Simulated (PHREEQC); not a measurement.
# Metal-bearing waste water: an equilibrium model

Dissolve 0.23 mol/kgw MnSO4 and 1.5 mol/kgw NaCl at 64 °C. Closed to the air; pH follows from the charge balance.

The numbers come from PHREEQC with the ion-association model, wateq4f.dat.

Problem. Give the saturation index SI = log(IAP/K) of Mirabilite (Na2SO4:10H2O), Halite (NaCl), before anything precipitates. Which could form?

Solution. Mirabilite -2.72; Halite -1.76. All of them are undersaturated. (pH 5.86.)

Caution: at this ionic strength the ion-association model is outside its range; a Pitzer model would be the better tool where its parameters exist. At this temperature some constants are extrapolated from 25 °C, and those without enthalpy data are left unchanged.

A positive SI says that a solid can form, not how fast.
